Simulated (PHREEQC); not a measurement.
PHREEQC input (ion-association model, phreeqc.dat):

```
SOLUTION 1
  temp 25
  units mol/kgw
  pH 7 charge
  B 0.022
  N(5) 0.2218
  K 0.22
  Zn 0.0009
END
```

Output (species under 1e-10 mol/kgw left out):

```
Initial solution 1.

-----------------------------Solution composition------------------------------

	Elements           Molality       Moles

	B                 2.200e-02   2.200e-02
	K                 2.200e-01   2.200e-01
	N(5)              2.218e-01   2.218e-01
	Zn                9.000e-04   9.000e-04

----------------------------Description of solution----------------------------

                                       pH  =   5.419      Charge balance
                                       pe  =   4.000
    Specific Conductance (µS/cm,  25°C)  = 25053
                        Density (g/cm³)  =   1.01113
                               Volume (L)  =   1.01250
                        Activity of water  =   0.992
                 Ionic strength (mol/kgw)  =   2.227e-01
                       Mass of water (kg)  =   1.000e+00
                 Total alkalinity (eq/kg)  =  -2.645e-15
                       Temperature (°C)  =  25.00
                  Electrical balance (eq)  =   8.712e-15
 Percent error, 100*(Cat-|An|)/(Cat+|An|)  =   0.00
                               Iterations  =   6
                                  Total H  = 1.110784e+02
                                  Total O  = 5.623762e+01

----------------------------Distribution of species----------------------------

                                               Log       Log       Log    mole V
   Species          Molality    Activity  Molality  Activity     Gamma  cm³/mol

   H+              4.808e-06   3.815e-06    -5.318    -5.419    -0.100      0.00
   OH-             3.770e-09   2.632e-09    -8.424    -8.580    -0.156     -3.45
   H2O             5.551e+01   9.921e-01     1.744    -0.003     0.000     18.07
B             2.200e-02
   H3BO3           2.200e-02   2.315e-02    -1.658    -1.635     0.022     39.23
   H2BO3-          4.705e-06   3.492e-06    -5.327    -5.457    -0.129     (0)
K             2.200e-01
   K+              2.200e-01   1.548e-01    -0.658    -0.810    -0.153      9.36
N(5)          2.218e-01
   NO3-            2.218e-01   1.519e-01    -0.654    -0.818    -0.164     29.92
Zn            9.000e-04
   Zn+2            8.999e-04   2.581e-04    -3.046    -3.588    -0.542    -24.45
   ZnOH+           9.916e-08   7.360e-08    -7.004    -7.133    -0.129     (0)
   Zn(OH)2         2.088e-10   2.198e-10    -9.680    -9.658     0.022     (0)

------------------------------Saturation indices-------------------------------

  Phase               SI** log IAP   log K(298 K,   1 atm)

  H2(g)           -18.89    -21.99   -3.10  H2
  H2O(g)           -1.51     -0.00    1.50  H2O
  O2(g)           -45.52    -48.41   -2.89  O2
  Zn(OH)2(e)       -4.26      7.24   11.50  Zn(OH)2

**For a gas, SI = log10(fugacity). Fugacity = pressure * phi / 1 atm.
  For ideal gases, phi = 1.
```

Precipitation was switched off in this run. Species that the database lacks are ignored. Rows of some solids may be left out of the saturation table. The pe isn't typed and stays at its default of 4, so the indices of metals, sulfur and redox gases mean little.
